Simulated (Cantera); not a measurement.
A perfectly stirred reactor is fed with C₂H₆ : O₂ : N₂ = 1 : 4.73 : 17.8 (molar parts), at 130000 Pa; it is adiabatic with a 575 K inlet, and is followed from long to short residence time, starting on the burning branch (τ in s: 0.28, 0.12, 0.055, 0.024, 0.011, 0.0048, 0.0022, 0.00096, 0.00043, 0.00019, 8.5e-05, 3.8e-05, 1.7e-05).

Computed with Cantera and GRI-Mech 3.0 (53 species, 325 reactions).

What does this change do: inlet temperature 575 to 525 K?


| quantity | before | after |
|---|---|---|
| blow-out, bracketed by the residence times tried | burning at 85.0 µs, out at 38.0 µs | burning at 85.0 µs, out at 38.0 µs |
| x(C₂H₆) at τ = 0.280 s | 9.08e-8 | 1.10e-7 |
| x(O₂) at τ = 0.280 s | 0.0502 | 0.0504 |
| x(NO) at τ = 0.280 s | 0.00175 | 0.00122 |
| x(C₂H₄) at τ = 0.280 s | 2.58e-7 | 3.22e-7 |
| x(OH) at τ = 0.280 s | 0.00290 | 0.00255 |
| x(C₂H₆) at τ = 2.20 ms | 6.29e-6 | 7.02e-6 |
| x(O₂) at τ = 2.20 ms | 0.0535 | 0.0535 |
| x(NO) at τ = 2.20 ms | 0.000101 | 7.99e-5 |
| x(C₂H₄) at τ = 2.20 ms | 9.91e-6 | 1.10e-5 |
| x(OH) at τ = 2.20 ms | 0.00627 | 0.00590 |

What does this change do: C2H6 1 to 0.75 parts?


```json
[
 {"quantity": "blow-out, bracketed by the residence times tried", "before": "burning at 85.0 µs, out at 38.0 µs", "after": "burning at 0.190 ms, out at 85.0 µs"},
 {"quantity": "x(C₂H₆) at τ = 0.280 s", "before": "9.08e-8", "after": "4.23e-7"},
 {"quantity": "x(O₂) at τ = 0.280 s", "before": "0.0502", "after": "0.0888"},
 {"quantity": "x(NO) at τ = 0.280 s", "before": "0.00175", "after": "4.84e-5"},
 {"quantity": "x(C₂H₄) at τ = 0.280 s", "before": "2.58e-7", "after": "1.36e-6"},
 {"quantity": "x(OH) at τ = 0.280 s", "before": "0.00290", "after": "0.000915"},
 {"quantity": "x(C₂H₆) at τ = 2.20 ms", "before": "6.29e-6", "after": "1.30e-5"},
 {"quantity": "x(O₂) at τ = 2.20 ms", "before": "0.0535", "after": "0.0896"},
 {"quantity": "x(NO) at τ = 2.20 ms", "before": "0.000101", "after": "1.11e-5"},
 {"quantity": "x(C₂H₄) at τ = 2.20 ms", "before": "9.91e-6", "after": "1.87e-5"},
 {"quantity": "x(OH) at τ = 2.20 ms", "before": "0.00627", "after": "0.00321"}
]
```
